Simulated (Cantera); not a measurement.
Cantera with NASA thermochemical tables; ideal gases at 1 bar, condensed phases pure. Values are per mole of reaction as written; species without (g) are pure solids or liquids, kept so even where they would boil at 1 bar. TiN: taken at fixed stoichiometry.

**Question.** Between 375 and 775 K, where is each reaction favourable under standard conditions?
- 3 TiN + 8 HCl(g) → 3 TiCl2 + N(g) + 2 NH4Cl
- TiCl3 + NH3(g) → 3 HCl(g) + Ti + N(g)

**Answer.** 
- 3 TiN + 8 HCl(g) → 3 TiCl2 + N(g) + 2 NH4Cl: ΔG° is 416 kJ at 375 K and 784 kJ at 775 K; it stays positive (K < 1). ΔH° is 94 kJ and ΔS° -890 J/K at 775 K.
- TiCl3 + NH3(g) → 3 HCl(g) + Ti + N(g): ΔG° is 809 kJ at 375 K and 645 kJ at 775 K; it stays positive (K < 1). ΔH° is 960 kJ and ΔS° 407 J/K at 775 K.
